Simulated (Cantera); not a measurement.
A Cantera script and its output.

```python
import numpy as np
import cantera as ct

gas = ct.Solution("gri30.yaml")
gas.TPX = 1348, 1400000, {'C2H6': 0.014, 'O2': 0.0023, 'N2': 1}
reactor = ct.IdealGasConstPressureReactor(gas, energy="off", clone=False)
net = ct.ReactorNet([reactor])
net.rtol, net.atol = 1e-08, 1e-18
show = ['C2H6', 'O2', 'NO', 'OH', 'C2H4', 'CO2']
times = np.geomspace(2e-06, 6, 15)

steps = ct.SolutionArray(gas, extra=["t"])
rows = []
print(f"{'t/s':>10s}{'T/K':>9s}{'P/Pa':>11s}" + "".join(f"{s:>11s}" for s in show))
for t in times:
    while net.time < t:
        t_next = net.step()
        steps.append(gas.state, t=t_next)
    rows.append([np.interp(t, steps.t, y) for y in (steps.T, steps.P, *steps(*show).X.T)])
    print(f"{t:10.3e}{rows[-1][0]:9.1f}{rows[-1][1]:11.4g}" + "".join(f"{x:11.3e}" for x in rows[-1][2:]))
rate = np.gradient(steps.T, steps.t)
print("integrator steps:", len(steps.t))
if steps.T.max() > steps.T[0] + 200:
    print(f"time of steepest temperature rise: {steps.t[rate.argmax()]:.4e} s")
gas.TPX = 1348, 1400000, {'C2H6': 0.014, 'O2': 0.0023, 'N2': 1}
gas.equilibrate("TP")
print(f"equilibrium (TP): T = {gas.T:.1f} K  " + "  ".join(f"{s} {gas[s].X[0]:.3e}" for s in show))
```

Output:

```
       t/s      T/K       P/Pa       C2H6         O2         NO         OH       C2H4        CO2
 2.000e-06   1348.0    1.4e+06  1.377e-02  2.263e-03  4.198e-18  3.529e-10  2.128e-07  5.312e-12
 5.803e-06   1348.0    1.4e+06  1.376e-02  2.263e-03  6.851e-16  2.602e-09  4.172e-06  1.871e-10
 1.684e-05   1348.0    1.4e+06  1.368e-02  2.259e-03  1.670e-13  2.281e-08  6.722e-05  4.987e-09
 4.886e-05   1348.0    1.4e+06  1.312e-02  2.226e-03  6.259e-12  7.663e-08  5.681e-04  6.275e-08
 1.418e-04   1348.0    1.4e+06  1.110e-02  2.086e-03  3.968e-11  1.052e-07  2.359e-03  3.790e-07
 4.114e-04   1348.0    1.4e+06  5.899e-03  1.494e-03  2.254e-10  1.337e-07  6.508e-03  3.470e-06
 1.194e-03   1348.0    1.4e+06  1.000e-03  3.760e-04  7.598e-10  2.638e-08  8.502e-03  1.895e-05
 3.464e-03   1348.0    1.4e+06  1.535e-04  6.411e-05  6.451e-10  2.384e-09  7.120e-03  2.698e-05
 1.005e-02   1348.0    1.4e+06  4.762e-05  1.009e-05  5.235e-10  6.214e-10  5.597e-03  2.949e-05
 2.917e-02   1348.0    1.4e+06  2.796e-05  8.187e-07  4.394e-10  3.299e-10  4.222e-03  3.057e-05
 8.463e-02   1348.0    1.4e+06  2.011e-05  6.373e-09  2.866e-10  2.671e-10  3.198e-03  3.193e-05
 2.456e-01   1348.0    1.4e+06  1.724e-05  5.798e-14  8.288e-11  2.380e-10  2.855e-03  3.522e-05
 7.126e-01   1348.0    1.4e+06  1.480e-05  5.073e-18  3.827e-12  2.023e-10  2.620e-03  4.317e-05
 2.068e+00   1348.0    1.4e+06  1.185e-05  4.102e-18  9.710e-14  1.612e-10  2.251e-03  5.993e-05
 6.000e+00   1348.0    1.4e+06  1.001e-05  3.878e-18  1.135e-13  1.317e-10  1.871e-03  9.029e-05
integrator steps: 1902
equilibrium (TP): T = 1348.0 K  C2H6 3.576e-06  O2 8.142e-27  NO 1.166e-16  OH 2.363e-15  C2H4 4.223e-04  CO2 3.841e-09
```

Cantera simulation using GRI-Mech 3.0 (53 species, 325 reactions); the numbers are that mechanism's predictions, not measurements. GRI-Mech 3.0 stops at C3 and has no aromatics, soot or wall deposition, so with more carbon than oxygen in the feed, carbon stays in small species such as C2H2 where larger ones or solid carbon would form. The pressure lies above the range GRI-Mech 3.0 was tuned for (to about 10 atm).
